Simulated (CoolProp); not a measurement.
A simple Rankine cycle with acetone: condensing at 308.15 K, boiler at 0.796 MPa, turbine inlet 420.6 K, turbine efficiency 0.8, pump efficiency 0.6, no recuperator. Each further row changes one setting.

Computed with CoolProp (reference Helmholtz-energy equation of state, Lemmon 2006). It is a short technical equation, of lower accuracy than the large ones.

```csv
case,thermal efficiency (%),net work (kJ/kg),heat in (kJ/kg),turbine exit temperature (K),volume ratio over the turbine
as stated,16.3,107,660,327.9,15.4
turbine inlet 440.6 K,16.5,115,[?],[?],[?]
condensing temperature 300.15 K,17.5,118,[?],319.0,[?]
boiler pressure 0.557 MPa,14.7,98.8,673,[?],10.6
turbine efficiency 0.7,14.2,93.6,660,337.2,15.8
```

Problem. Some entries are withheld; supply them.

Solution. 
- turbine inlet 440.6 K, heat in (kJ/kg): 700
- turbine inlet 440.6 K, turbine exit temperature (K): 349.5
- turbine inlet 440.6 K, volume ratio over the turbine: 15.2
- condensing temperature 300.15 K, heat in (kJ/kg): 677
- condensing temperature 300.15 K, volume ratio over the turbine: 20.9
- boiler pressure 0.557 MPa, turbine exit temperature (K): 342.4
